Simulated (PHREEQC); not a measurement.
FeCl3 is added in steps, without added water, to 1 kg of water holding 2.6 mmol/kgw CaCl2, 0.21 mmol/kgw NaF and 0.66 mmol/kgw NaCl, at 25 °C. O2 is buffered at 0.21 atm. CO2 from the air is kept out. Only these solids could form: Fluorite, Goethite, Halite.

Base run: PHREEQC, ion-association model, phreeqc.dat. Each further column changes one thing. The table gives FeF+2 (mol/kgw).

```csv
FeCl3 added (mol),base,0.0035 mol/kgw KF added,NaF from 0.00021 to 0.000315 mol/kgw,5.8e-05 mol/kgw Al(NO3)3 added,no solid may form
0,0,0,0,0,0
0.0004917,3.12e-8,…,4.19e-8,…,0.000135
0.0009833,1.69e-7,4.30e-7,2.37e-7,7.93e-8,0.000184
0.001475,4.29e-7,1.43e-6,6.14e-7,2.07e-7,0.000197
0.001721,6.07e-7,2.25e-6,…,2.97e-7,0.000200
0.002213,1.06e-6,4.70e-6,1.54e-6,5.31e-7,…
0.002704,1.64e-6,8.40e-6,2.39e-6,8.41e-7,0.000205
0.003196,2.36e-6,1.36e-5,3.45e-6,…,0.000206
0.003687,3.21e-6,2.04e-5,4.70e-6,1.70e-6,0.000206
0.004179,4.19e-6,2.89e-5,6.14e-6,2.26e-6,0.000207
0.004425,4.73e-6,3.39e-5,…,2.57e-6,0.000207
0.004917,5.90e-6,4.54e-5,8.66e-6,3.25e-6,0.000207
0.005408,7.20e-6,5.88e-5,1.06e-5,4.03e-6,0.000208
0.0059,8.63e-6,7.44e-5,…,4.89e-6,0.000208
```

Question: Fill in the missing entries.

Answer: 
- 0.0004917, 0.0035 mol/kgw KF added: 5.43e-8
- 0.0004917, 5.8e-05 mol/kgw Al(NO3)3 added: 1.44e-8
- 0.001721, NaF from 0.00021 to 0.000315 mol/kgw: 8.74e-7
- 0.002213, no solid may form: 0.000203
- 0.003196, 5.8e-05 mol/kgw Al(NO3)3 added: 1.23e-6
- 0.004425, NaF from 0.00021 to 0.000315 mol/kgw: 6.93e-6
- 0.0059, NaF from 0.00021 to 0.000315 mol/kgw: 1.27e-5

Fluoro complexes past AlF4- and FeF3 are missing from the database. In at least one series the solution becomes supersaturated in solids that the run did not let form, among them Fluorite, Goethite. Solids allowed in the column '0.0035 mol/kgw KF added': Fluorite, Goethite, Halite, Sylvite. Solids allowed in the column '5.8e-05 mol/kgw Al(NO3)3 added': Fluorite, Al(OH)3(a), Goethite, Halite.
